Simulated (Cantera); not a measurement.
What does this Cantera script print?

```python
import numpy as np
import cantera as ct

gas_names = """
    B2O2 HCL H2O2 CL2
""".split()
cond_names = """
    B(b) B(L)
""".split()


# ... load() reads the species with a 1 bar reference pressure and builds the phases ...
species = {s.name: s for s in load("nasa_gas.yaml", gas_names) + load("nasa_condensed.yaml", cond_names)}
# Each term lists the table entries of one substance; the one whose range holds T is used.
reactions = {
    'B2O2(g) + 2 HCl(g) = 2 B + H2O2(g) + Cl2(g)':
        [(-1, ['B2O2']), (-2, ['HCL']), (2, ['B(b)', 'B(L)']), (1, ['H2O2']), (1, ['CL2'])],
}


def pick(names, T):
    return next(species[n] for n in names if species[n].thermo.min_temp <= T <= species[n].thermo.max_temp)


results = []
for label, terms in reactions.items():
    print(label)
    print("     T/K   dH/kJ  dS/(J/K)   dG/kJ   log10 K")
    for T in [1073, 1123, 1173, 1223, 1273, 1323, 1373]:
        used = [(nu, pick(names, T)) for nu, names in terms]
        dH = sum(nu * s.thermo.h(T) for nu, s in used) / 1e6
        dS = sum(nu * s.thermo.s(T) for nu, s in used) / 1e3
        dG = dH - T * dS / 1e3
        logK = -dG * 1e6 / (ct.gas_constant * T * np.log(10))
        results.append((label, T, dH, dS, dG, logK, [s.name for _, s in used]))
        print(f"{T:8g} {dH:8.1f} {dS:8.1f} {dG:8.1f} {logK:8.2f}")
```

Output:

```
B2O2(g) + 2 HCl(g) = 2 B + H2O2(g) + Cl2(g)
     T/K   dH/kJ  dS/(J/K)   dG/kJ   log10 K
    1073    505.9   -148.0    664.7   -32.36
    1123    506.4   -147.6    672.1   -31.26
    1173    506.9   -147.2    679.5   -30.26
    1223    507.4   -146.8    686.9   -29.34
    1273    507.9   -146.4    694.2   -28.48
    1323    508.4   -146.0    701.5   -27.70
    1373    508.9   -145.6    708.8   -26.96
```

Standard-state values (1 bar) from the NASA 1993 polynomials, evaluated with Cantera. Condensed species are held in their standard states even where they would react or evaporate.
